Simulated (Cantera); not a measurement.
Predominance diagram of Fe at 1175 K against the partial pressures of O₂ and SO₂ (log10, bar). Cantera with NASA thermochemical tables; ideal gases at 1 bar, condensed phases pure. Candidates: Fe(α), FeO(s), FeS(s), Fe₂O₃(s), Fe₃O₄(s). Only these pure phases compete in this equilibrium. FeO, FeS: taken at fixed stoichiometry.

```
log p(SO₂) \ log p(O₂)
        columns: -18, -17.1, -16.3, -15.4, -14.5, -13.7, -12.8, -12, -11.1, -10.2, -9.4, -8.5, -7.6, -6.8, -5.9, -5, -4.2, -3.3, -2.5, -1.6, -0.7, 0.1, 1
      0  A A A A A A A B C C C C C C D D D D D D D D D
     -1  A A A A A B B C C C C C C C D D D D D D D D D
     -2  A A A A B B C C C C C C C C D D D D D D D D D
     -3  A A A B B B C C C C C C C C D D D D D D D D D
     -4  A A B B B E C C C C C C C C D D D D D D D D D
     -5  A B B B E E C C C C C C C C D D D D D D D D D
     -6  B B B B E E C C C C C C C C D D D D D D D D D
     -7  B B B E E E C C C C C C C C D D D D D D D D D
     -8  B B E E E E C C C C C C C C D D D D D D D D D
     -9  B E E E E E C C C C C C C C D D D D D D D D D
    -10  F E E E E E C C C C C C C C D D D D D D D D D
    -11  F E E E E E C C C C C C C C D D D D D D D D D
```

A: out of reach (another gas would pass 10 bar, or a non-metal would condense); B: FeS(s); C: Fe₃O₄(s); D: Fe₂O₃(s); E: FeO(s); F: Fe(α).
